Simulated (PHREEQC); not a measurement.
## Copper plating or etch bath

A solution holds 0.0065 mol/kgw CuSO4 and 0.064 mol/kgw KCl, at 20 °C. Closed to the air; pH follows from the charge balance.

The numbers come from PHREEQC with the ion-association model, wateq4f.dat.

**Question.** Give the saturation index SI = log(IAP/K) of Cu(OH)2 (Cu(OH)2), Brochantite (Cu4(OH)6SO4), Atacamite (Cu2(OH)3Cl), Chalcanthite (CuSO4:5H2O), Antlerite (Cu3(OH)4SO4), Tenorite (CuO), before anything precipitates. Which could form?

**Answer.** Cu(OH)2 -1.39; Brochantite +1.63; Atacamite +0.96; Chalcanthite -2.71; Antlerite +1.24; Tenorite -0.37. Supersaturated: Brochantite, Atacamite, Antlerite. (pH 5.05.)
